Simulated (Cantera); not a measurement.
**Adiabatic ignition**

An adiabatic, constant-pressure homogeneous reactor starts with 4.34 % C2H4, 20.1 % O2, 75.6 % N2, equivalence ratio 0.65, at 1698 K and 1.00 bar.

Cantera simulation using GRI-Mech 3.0 (53 species, 325 reactions); the numbers are that mechanism's predictions, not measurements. GRI-Mech 3.0 was tuned for natural gas; its chemistry of ethylene as a main component is partial and can be far from experiment.

```tsv
t (s)	T (K)	x C2H4	x O2	x CO	x N2O	x C2H6	x O
9.00e-6	1698	0.0432	0.200	7.43e-5	2.34e-10	1.46e-8	1.40e-5
2.06e-5	2281	0.000209	0.110	0.0673	8.65e-8	1.78e-8	0.00815
4.73e-5	2409	<1e-12	0.0759	0.0388	2.64e-7	<1e-12	0.0258
0.000109	2521	<1e-12	0.0752	0.0349	3.45e-7	<1e-12	0.0209
0.000249	2653	<1e-12	0.0742	0.0298	5.55e-7	<1e-12	0.0150
0.000571	2727	<1e-12	0.0724	0.0259	7.84e-7	<1e-12	0.0117
0.00131	2730	<1e-12	0.0703	0.0253	8.38e-7	<1e-12	0.0110
0.00300	2724	<1e-12	0.0676	0.0252	8.99e-7	<1e-12	0.0105
0.00688	2721	<1e-12	0.0661	0.0251	9.45e-7	<1e-12	0.0102
0.0158	2721	<1e-12	0.0660	0.0251	9.50e-7	<1e-12	0.0102
0.0362	2721	<1e-12	0.0660	0.0251	9.50e-7	<1e-12	0.0102
0.0829	2721	<1e-12	0.0660	0.0251	9.50e-7	<1e-12	0.0102
0.190	2721	<1e-12	0.0660	0.0251	9.50e-7	<1e-12	0.0102
0.436	2721	<1e-12	0.0660	0.0251	9.50e-7	<1e-12	0.0102
1.00	2721	<1e-12	0.0660	0.0251	9.50e-7	<1e-12	0.0102
```
x: mole fraction; the columns are a selection and need not sum to one.

```yaml
time_of_steepest_temperature_rise: 19.4 µs
temperature at 1.00 s: 2721 K
equilibrium_temperature: 2721 K
x(C2H4) at 1.00 s: <1e-12 (gas-phase equilibrium <1e-12)
x(O2) at 1.00 s: 0.0660 (gas-phase equilibrium 0.0660)
x(CO) at 1.00 s: 0.0251 (gas-phase equilibrium 0.0251)
```
